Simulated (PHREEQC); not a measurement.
2.2 mol of Quartz (SiO2) reacts with 1 kg of water at 25 °C by the database's rate law, with 13 m² per mol, salt factor 1. Oxygen is held at 0.21 atm. The system is closed to CO2. Precipitation was switched off in this run.

Base run: PHREEQC, ion-association model, phreeqc.dat. Each further column changes one thing. The table gives pH.

```csv
time (s),base,temperature from 25 to 40 °C
1.25e7,6.98,6.71
2.50e7,6.96,6.67
3.75e7,6.94,6.65
5.00e7,6.93,6.63
7.50e7,6.91,6.61
8.75e7,6.90,6.60
1.00e8,6.89,6.60
1.12e8,6.88,6.59
1.25e8,6.87,6.59
1.38e8,6.87,6.59
1.62e8,6.86,6.58
1.75e8,6.85,6.58
1.88e8,6.85,6.58
2.00e8,6.84,6.58
```

 Away from 25 °C the constants follow the database's enthalpies or fits; those with neither stay at their 25 °C values.
